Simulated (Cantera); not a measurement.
What does this Cantera script print?

```python
import numpy as np
import cantera as ct

gas = ct.Solution("gri30.yaml")


def delay(T, t_max=10):
    gas.TPX = T, 650000, {'C2H4': 1, 'O2': 2.73, 'N2': 10.3}
    reactor = ct.IdealGasReactor(gas, clone=False)
    net = ct.ReactorNet([reactor])
    net.rtol, net.atol = 1e-8, 1e-16
    while net.time < t_max:
        t_old, T_old = net.time, reactor.T
        net.step()
        if reactor.T > T + 400:  # ignition: a rise of 400 K
            return t_old + (T + 400 - T_old) / (reactor.T - T_old) * (net.time - t_old)
    return np.nan


taus = []
for T in [1075, 1125, 1175, 1225, 1275, 1325, 1375, 1425]:
    taus.append(delay(T))
    print(f"T0 = {T:6g} K   tau = {taus[-1]:.4e} s")
```

It prints:

```
T0 =   1075 K   tau = 2.1630e-02 s
T0 =   1125 K   tau = 6.1661e-03 s
T0 =   1175 K   tau = 1.5948e-03 s
T0 =   1225 K   tau = 4.4181e-04 s
T0 =   1275 K   tau = 1.3998e-04 s
T0 =   1325 K   tau = 4.9341e-05 s
T0 =   1375 K   tau = 2.1372e-05 s
T0 =   1425 K   tau = 1.1933e-05 s
```

Detailed kinetics in Cantera: GRI-Mech 3.0 (53 species, 325 reactions). GRI-Mech 3.0 was tuned for natural gas; its chemistry of ethylene as a main component is partial and can be far from experiment.
